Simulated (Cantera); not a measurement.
Input: 1 mol CHF3, 0.29 mol CH4, 12 mol H2, equilibrated at 1148.15 K and 31.0 Pa.

Cantera equilibrium calculation (NASA polynomials, part measured and part estimated; ideal gas, pure solids and liquids). Candidate condensed phases: C, C6H6, C7H8, C8H18; 95 gas species. Equilibrium is a limit: real reactors are often held back by kinetics, nucleation or transport.

Base state: H2 0.794, HF 0.206 (mole fractions); condensed: C(graphite).

Q: What changes in the equilibrium state with this change: CHF3 replaced by CH3F?

A: 
| species | before | after |
|---|---|---|
| H2 | 0.794 | 0.931 |
| HF | 0.206 | 0.0686 |
| C(graphite), mol | 1.29 | 1.29 |
